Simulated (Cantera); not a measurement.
## Carbothermic reduction: SiO2 + CH4 + N2 + C

Charge: 1 mol SiO2, 0.49 mol CH4, 0.49 mol N2, 0.63 mol C, held at 0.100 bar.

Cantera equilibrium calculation (NASA polynomials, part measured and part estimated; ideal gas, pure solids and liquids). Candidate condensed phases: C, C6H6, C7H8, C8H18, H2O, Si, SiC, SiO2, Si2N2O, Si3N4; 151 gas species. N2 is the only nitrogen source here; it is nearly inert below about 1500 K, so the nitride shown seldom forms there in practice. Mutual solubility and eutectic melting of coexisting phases are not modelled. The tables' values for SiN are old estimates; treat these amounts as uncertain. The tables hold silica as quartz up to 1696 K and as liquid above; real silica turns to tridymite and cristobalite and melts near 1996 K. Gases not in the tables: Si2H6 and higher silanes. Kinetics and transport are ignored.

```
T (K)  log p CO  log p H2  log p SiO  log p N2  log p H  log p Si  n C(graphite)  n SiO2(β-quartz)  n Si2N2O(s)  n SiO2(condensed)  n SiC(s)  n Si(l)
-----  --------  --------  ---------  --------  -------  --------  -------------  ----------------  -----------  -----------------  --------  -------
1450      -1.30     -1.35      -5.51     -2.24    -5.70    -12.14         0.0300             0.273        0.363                  0         0        0
1600      -1.30     -1.36      -3.80     -2.28    -4.94     -9.53              0             0.252        0.372                  0         0        0
1750      -1.32     -1.38      -2.44     -2.21    -4.32     -7.44              0                 0        0.345              0.225         0        0
1900      -1.46     -1.52      -1.63     -1.94    -3.86     -5.55              0                 0        0.120                  0         0        0
2050      -1.52     -1.55      -1.57     -1.85    -3.42     -4.33              0                 0            0                  0    0.0582        0
2200      -1.52     -1.56      -1.57     -1.86    -3.03     -3.51              0                 0            0                  0    0.0511        0
2350      -1.51     -1.58      -1.60     -1.86    -2.69     -2.84              0                 0            0                  0         0   0.0423
2500      -1.52     -1.61      -1.61     -1.87    -2.40     -2.57              0                 0            0                  0         0        0
```
log p: log10 of the partial pressure in bar; n: condensed amount in mol.

At 1450 K the condensed part is C(graphite) + SiO2(β-quartz) + Si2N2O(s). At 1600 K the condensed part is SiO2(β-quartz) + Si2N2O(s). At 1750 K the condensed part is SiO2(condensed) + Si2N2O(s). At 1900 K the condensed part is Si2N2O(s). From 2050 K to 2200 K the condensed part is SiC(s). At 2350 K the condensed part is Si(l). At 2500 K nothing is condensed. The main Si-bearing gas is SiO throughout. The share of Si in condensed phases is highest at 1450 K (100.0 %) and lowest at 2500 K (0.0 %).
